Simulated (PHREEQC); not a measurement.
PHREEQC input (ion-association model, phreeqc.dat):

```
SOLUTION 1
  temp 86
  units mol/kgw
  pH 7 charge
  S(6) 0.0016
  Ca 0.0016
  F 0.0011
  Na 0.0011
END
```

Output (species under 1e-08 mol/kgw left out):

```
Initial solution 1.

-----------------------------Solution composition------------------------------

	Elements           Molality       Moles

	Ca                1.600e-03   1.600e-03
	F                 1.100e-03   1.100e-03
	Na                1.100e-03   1.100e-03
	S(6)              1.600e-03   1.600e-03

----------------------------Description of solution----------------------------

                                       pH  =   6.627      Charge balance
                                       pe  =   4.000
    Specific Conductance (µS/cm,  86°C)  = 1198
                        Density (g/cm³)  =   0.96822
                               Volume (L)  =   1.03310
                        Activity of water  =   1.000
                 Ionic strength (mol/kgw)  =   6.575e-03
                       Mass of water (kg)  =   1.000e+00
                 Total alkalinity (eq/kg)  =   7.130e-18
                       Temperature (°C)  =  86.00
                  Electrical balance (eq)  =  -3.482e-16
 Percent error, 100*(Cat-|An|)/(Cat+|An|)  =  -0.00
                               Iterations  =   4
                                  Total H  = 1.110124e+02
                                  Total O  = 5.551262e+01

----------------------------Distribution of species----------------------------

                                               Log       Log       Log    mole V
   Species          Molality    Activity  Molality  Activity     Gamma  cm³/mol

   OH-             1.562e-06   1.415e-06    -5.806    -5.849    -0.043     -4.88
   H+              2.574e-07   2.360e-07    -6.589    -6.627    -0.038      0.00
   H2O             5.551e+01   9.999e-01     1.744    -0.000     0.000     18.61
Ca            1.600e-03
   Ca+2            1.372e-03   9.404e-04    -2.863    -3.027    -0.164    -18.87
   CaSO4           2.277e-04   2.280e-04    -3.643    -3.642     0.001      8.72
F             1.100e-03
   F-              1.098e-03   9.950e-04    -2.959    -3.002    -0.043     -2.96
   HF              1.183e-06   1.185e-06    -5.927    -5.926     0.001     13.98
   NaF             5.674e-07   5.682e-07    -6.246    -6.245     0.001      8.52
Na            1.100e-03
   Na+             1.092e-03   9.924e-04    -2.962    -3.003    -0.042      0.23
   NaSO4-          7.026e-06   6.395e-06    -5.153    -5.194    -0.041      8.63
   NaF             5.674e-07   5.682e-07    -6.246    -6.245     0.001      8.52
S(6)          1.600e-03
   SO4-2           1.365e-03   9.326e-04    -2.865    -3.030    -0.165     14.75
   CaSO4           2.277e-04   2.280e-04    -3.643    -3.642     0.001      8.72
   NaSO4-          7.026e-06   6.395e-06    -5.153    -5.194    -0.041      8.63
   HSO4-           1.149e-07   1.043e-07    -6.939    -6.982    -0.042     41.23

------------------------------Saturation indices-------------------------------

  Phase               SI** log IAP   log K(359 K,   1 atm)

  Fluorite          1.16     -9.03  -10.19  CaF2
  Gypsum           -1.29     -6.06   -4.77  CaSO4:2H2O
  H2(g)           -21.50    -24.62   -3.12  H2
  H2O(g)           -0.23     -0.00    0.23  H2O
  O2(g)           -23.68    -26.79   -3.11  O2

**For a gas, SI = log10(fugacity). Fugacity = pressure * phi / 1 atm.
  For ideal gases, phi = 1.
```

This is a speciation only: nothing precipitates in the calculation. Examples of supersaturated solids here: Fluorite. Others may be too. Complexes and solids missing from the database can't appear. Constants without temperature data keep their 25 °C values here. Rows of some solids may be left out of the saturation table. The pe isn't typed and stays at its default of 4, so the indices of metals, sulfur and redox gases mean little. Solids whose constants lack an enthalpy keep their 25 °C log K in the table.
